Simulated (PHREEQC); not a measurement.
## Acid mine or pickling water: an equilibrium model

Synthetic water in mg/kgw, 20 °C, pH 3.8, pe 9.2:

```
constituent  mg/kgw
-----------  ------
Na             80.8
K              30.4
Ca             26.7
Mg             11.2
Cl             10.2
S(6) as SO4     321
Si as SiO2    0.193
```

Na is adjusted to close the charge balance.
Valence states are taken as typed.

All values are PHREEQC results (ion-association model, phreeqc.dat), not measurements.

Question: Give the saturation index SI = log(IAP/K) of Gypsum (CaSO4:2H2O), Quartz (SiO2), Chalcedony (SiO2), before anything precipitates. Which could form?

Answer: Gypsum -1.55; Quartz -1.44; Chalcedony -1.88. All of them are undersaturated. (pH 3.80.)
